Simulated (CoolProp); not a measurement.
A single-stage vapour-compression cycle with R1123: evaporating at 219.15 K (dew point), condensing at 267.15 K (bubble point), superheat 0 K, subcooling 8 K, compressor efficiency 0.8, no pressure losses. Each further row changes one setting.

Values from CoolProp's reference Helmholtz-energy equation of state, Akasaka 2020.

```json
[
 {"case": "as stated", "cooling COP": "…", "pressure ratio": "6.24", "discharge temperature (K)": "298.9", "refrigerating effect (kJ/kg)": "166", "volumetric capacity (kJ/m³)": "1140"},
 {"case": "evaporating temperature 224.15 K", "cooling COP": "3.61", "pressure ratio": "4.95", "discharge temperature (K)": "294.3", "refrigerating effect (kJ/kg)": "169", "volumetric capacity (kJ/m³)": "1440"},
 {"case": "condensing temperature 262.15 K", "cooling COP": "3.55", "pressure ratio": "5.34", "discharge temperature (K)": "291.6", "refrigerating effect (kJ/kg)": "173", "volumetric capacity (kJ/m³)": "1190"},
 {"case": "subcooling 13 K", "cooling COP": "3.22", "pressure ratio": "6.24", "discharge temperature (K)": "298.9", "refrigerating effect (kJ/kg)": "173", "volumetric capacity (kJ/m³)": "1190"},
 {"case": "superheat 10 K", "cooling COP": "3.07", "pressure ratio": "6.24", "discharge temperature (K)": "309.6", "refrigerating effect (kJ/kg)": "174", "volumetric capacity (kJ/m³)": "1130"},
 {"case": "compressor efficiency 0.7", "cooling COP": "…", "pressure ratio": "6.24", "discharge temperature (K)": "…", "refrigerating effect (kJ/kg)": "166", "volumetric capacity (kJ/m³)": "1140"}
]
```

Q: Fill in the missing entries.

A: 
- as stated, cooling COP: 3.09
- compressor efficiency 0.7, cooling COP: 2.70
- compressor efficiency 0.7, discharge temperature (K): 307.0
